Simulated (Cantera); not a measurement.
Adiabatic ignition

An adiabatic, constant-volume homogeneous reactor starts with 14.4 % CH4, 18.0 % O2, 67.6 % N2, equivalence ratio 1.6, at 1698 K and 0.987 atm.

Computed with Cantera and GRI-Mech 3.0 (53 species, 325 reactions).

```tsv
t (s)	T (K)	P (bar)	x CH4	x O2	x H2O2	x C2H2	x CH2O	x O
8.00e-6	1698	1.000	0.144	0.180	1.70e-7	5.19e-12	2.06e-6	1.13e-7
3.22e-5	1697	1.000	0.144	0.180	5.06e-7	2.72e-9	4.72e-5	3.39e-7
0.000130	1707	1.01	0.139	0.177	2.22e-6	3.27e-6	0.00127	2.94e-6
0.000523	2962	1.99	1.27e-12	0.00202	1.46e-7	<1e-12	7.37e-9	0.00318
0.00211	2959	1.99	1.31e-12	0.00193	1.42e-7	<1e-12	7.41e-9	0.00308
0.00849	2959	1.99	1.31e-12	0.00193	1.42e-7	<1e-12	7.41e-9	0.00308
0.0342	2959	1.99	1.31e-12	0.00193	1.42e-7	<1e-12	7.41e-9	0.00308
0.138	2959	1.99	1.31e-12	0.00193	1.42e-7	<1e-12	7.41e-9	0.00308
0.555	2959	1.99	1.31e-12	0.00193	1.42e-7	<1e-12	7.41e-9	0.00308
2.23	2959	1.99	1.31e-12	0.00193	1.42e-7	<1e-12	7.41e-9	0.00308
9.00	2959	1.99	1.31e-12	0.00193	1.42e-7	<1e-12	7.41e-9	0.00308
```
x: mole fraction; the columns are a selection and need not sum to one.

The time of steepest temperature rise is 0.229 ms. The temperature at 9.00 s is 2959 K, the equilibrium temperature comes out as 2959 K and the x(CH4) at 9.00 s is 1.31e-12 (gas-phase equilibrium 1.55e-12). The x(O2) at 9.00 s is 0.00193 (gas-phase equilibrium 0.00193) and the x(H2O2) at 9.00 s is 1.42e-7 (gas-phase equilibrium 1.42e-7).
